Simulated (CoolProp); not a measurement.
A single-stage vapour-compression cycle with 1-butene: evaporating at 228.15 K (dew point), condensing at 256.15 K (bubble point), superheat 5 K, subcooling 5 K, compressor efficiency 0.65, no pressure losses. Each further row changes one setting.

Computed with CoolProp (reference Helmholtz-energy equation of state, Lemmon 2005). It is a short technical equation, of lower accuracy than the large ones.

```
case                              cooling COP  pressure ratio  discharge temperature (K)  refrigerating effect (kJ/kg)  volumetric capacity (kJ/m³)
--------------------------------  -----------  --------------  -------------------------  ----------------------------  ---------------------------
as stated                                4.97            3.94                      290.5                           385                          187
evaporating temperature 233.15 K            ?            3.00                      284.4                             ?                            ?
condensing temperature 251.15 K             ?               ?                      281.3                           396                          192
subcooling 10 K                          5.10            3.94                      290.5                           396                          192
superheat 15 K                           4.92            3.94                      301.2                           399                          185
compressor efficiency 0.55               4.20            3.94                      299.7                           385                          187
```

Q: Fill in the missing entries.

A: 
- evaporating temperature 233.15 K, cooling COP: 6.28
- evaporating temperature 233.15 K, refrigerating effect (kJ/kg): 392
- evaporating temperature 233.15 K, volumetric capacity (kJ/m³): 245
- condensing temperature 251.15 K, cooling COP: 6.14
- condensing temperature 251.15 K, pressure ratio: 3.17
